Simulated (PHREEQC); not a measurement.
Part of a PHREEQC output (ion-association model, phreeqc.dat) (species under 1e-09 mol/kgw left out):

```
Initial solution 1.

-----------------------------Solution composition------------------------------

	Elements           Molality       Moles

	Ca                3.170e-03   3.170e-03
	Cl                3.670e-03   3.670e-03
	K                 4.290e-03   4.290e-03
	Mg                7.950e-03   7.950e-03
	Na                7.460e-04   7.460e-04
	S(6)              1.570e-02   1.570e-02
	Sr                1.660e-04   1.660e-04

----------------------------Description of solution----------------------------

                                       pH  =   2.480
                                       pe  =  11.200
    Specific Conductance (µS/cm,  25°C)  = 3666
                        Density (g/cm³)  =   0.99899
                               Volume (L)  =   1.00317
                        Activity of water  =   0.999
                 Ionic strength (mol/kgw)  =   4.174e-02
                       Mass of water (kg)  =   1.000e+00
                 Total alkalinity (eq/kg)  =  -5.720e-03
                       Temperature (°C)  =  25.00
                  Electrical balance (eq)  =  -1.742e-03
 Percent error, 100*(Cat-|An|)/(Cat+|An|)  =  -3.56
                               Iterations  =   5
                                  Total H  = 1.110182e+02
                                  Total O  = 5.556902e+01

----------------------------Distribution of species----------------------------

                                               Log       Log       Log    mole V
   Species          Molality    Activity  Molality  Activity     Gamma  cm³/mol

   H+              3.846e-03   3.311e-03    -2.415    -2.480    -0.065      0.00
   H2O             5.551e+01   9.994e-01     1.744    -0.000     0.000     18.07
Ca            3.170e-03
   Ca+2            2.220e-03   1.100e-03    -2.654    -2.959    -0.305    -17.66
   CaSO4           9.251e-04   9.341e-04    -3.034    -3.030     0.004      7.50
   CaHSO4+         2.445e-05   2.033e-05    -4.612    -4.692    -0.080     (0)
Cl            3.670e-03
   Cl-             3.670e-03   3.031e-03    -2.435    -2.518    -0.083     18.24
K             4.290e-03
   K+              4.153e-03   3.425e-03    -2.382    -2.465    -0.084      9.15
   KSO4-           1.371e-04   1.149e-04    -3.863    -3.940    -0.076     34.27
Mg            7.950e-03
   Mg+2            5.093e-03   2.576e-03    -2.293    -2.589    -0.296    -21.36
   MgSO4           2.857e-03   2.884e-03    -2.544    -2.540     0.004      5.84
Na            7.460e-04
   Na+             7.286e-04   6.083e-04    -3.137    -3.216    -0.078     -1.24
   NaSO4-          1.737e-05   1.456e-05    -4.760    -4.837    -0.076     15.27
S(6)          1.570e-02
   SO4-2           9.838e-03   4.777e-03    -2.007    -2.321    -0.314     15.16
   MgSO4           2.857e-03   2.884e-03    -2.544    -2.540     0.004      5.84
   HSO4-           1.849e-03   1.538e-03    -2.733    -2.813    -0.080     40.44
   CaSO4           9.251e-04   9.341e-04    -3.034    -3.030     0.004      7.50
   KSO4-           1.371e-04   1.149e-04    -3.863    -3.940    -0.076     34.27
   SrSO4           5.223e-05   5.274e-05    -4.282    -4.278     0.004     24.24
   CaHSO4+         2.445e-05   2.033e-05    -4.612    -4.692    -0.080     (0)
   NaSO4-          1.737e-05   1.456e-05    -4.760    -4.837    -0.076     15.27
Sr            1.660e-04
   Sr+2            1.138e-04   5.662e-05    -3.944    -4.247    -0.303    -17.33
   SrSO4           5.223e-05   5.274e-05    -4.282    -4.278     0.004     24.24

------------------------------Saturation indices-------------------------------

  Phase               SI** log IAP   log K(298 K,   1 atm)

  Celestite         0.09     -6.57   -6.66  SrSO4
  Gypsum           -0.70     -5.28   -4.58  CaSO4:2H2O
  H2(g)           -27.41    -30.51   -3.10  H2
  H2O(g)           -1.50     -0.00    1.50  H2O
  Halite           -7.30     -5.73    1.57  NaCl
  O2(g)           -28.47    -31.36   -2.89  O2
  Sylvite          -5.88     -4.98    0.90  KCl

**For a gas, SI = log10(fugacity). Fugacity = pressure * phi / 1 atm.
  For ideal gases, phi = 1.
```

Task: What share of the S does its main species hold, and what mean charge does dissolved S carry?

Result: SO4-2 holds 63 % of the S; over all its species the charge per S is -1.38.

No solid was allowed to form. The solution is supersaturated, for example in Celestite, so a real one may precipitate; this is no full list. Rows of some solids may be left out of the saturation table.
